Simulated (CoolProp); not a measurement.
A single-stage vapour-compression cycle with R1234ze(E): evaporating at 312.15 K (dew point), condensing at 349.15 K (bubble point), superheat 0 K, subcooling 2 K, compressor efficiency 0.7, no pressure losses. Each further row changes one setting.

Computed with CoolProp (reference Helmholtz-energy equation of state, Thol 2016).

```json
[
 {"case": "as stated", "cooling COP": "4.36", "pressure ratio": "2.47", "discharge temperature (K)": "353.6", "refrigerating effect (kJ/kg)": "102", "volumetric capacity (kJ/m³)": "4040"},
 {"case": "evaporating temperature 317.15 K", "cooling COP": "5.29", "pressure ratio": "2.16", "discharge temperature (K)": "353.1", "refrigerating effect (kJ/kg)": "105", "volumetric capacity (kJ/m³)": "4770"},
 {"case": "condensing temperature 344.15 K", "cooling COP": "5.33", "pressure ratio": "2.21", "discharge temperature (K)": "348.1", "refrigerating effect (kJ/kg)": "110", "volumetric capacity (kJ/m³)": "4360"},
 {"case": "subcooling 7 K", "cooling COP": "4.71", "pressure ratio": "2.47", "discharge temperature (K)": "353.6", "refrigerating effect (kJ/kg)": "111", "volumetric capacity (kJ/m³)": "4370"},
 {"case": "superheat 10 K", "cooling COP": "4.49", "pressure ratio": "2.47", "discharge temperature (K)": "362.8", "refrigerating effect (kJ/kg)": "113", "volumetric capacity (kJ/m³)": "4200"},
 {"case": "compressor efficiency 0.6", "cooling COP": "3.74", "pressure ratio": "2.47", "discharge temperature (K)": "356.5", "refrigerating effect (kJ/kg)": "102", "volumetric capacity (kJ/m³)": "4040"}
]
```
